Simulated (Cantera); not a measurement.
Standard-state values (1 bar) from the NASA 1993 polynomials, evaluated with Cantera. Values are per mole of reaction as written; species without (g) are pure solids or liquids, kept so even where they would boil at 1 bar.

Task: Between 648 and 898 K, where is each reaction favourable under standard conditions?
- LiCl ⇌ Li + Cl(g)
- Li3N + 3 HCl(g) ⇌ 3 LiCl(g) + N(g) + 3 H(g)
- Li3N ⇌ 3 Li(g) + N(g)

Result: 
- LiCl ⇌ Li + Cl(g): ΔG° is 441 kJ at 648 K and 406 kJ at 898 K; it stays positive (K < 1). ΔH° is 510 kJ and ΔS° 116 J/K at 898 K.
- Li3N + 3 HCl(g) ⇌ 3 LiCl(g) + N(g) + 3 H(g): ΔG° is 647 kJ at 648 K and 517 kJ at 898 K; it stays positive (K < 1). ΔH° is 979 kJ and ΔS° 514 J/K at 898 K.
- Li3N ⇌ 3 Li(g) + N(g): ΔG° is 787 kJ at 648 K and 664 kJ at 898 K; it stays positive (K < 1). ΔH° is 1102 kJ and ΔS° 488 J/K at 898 K.
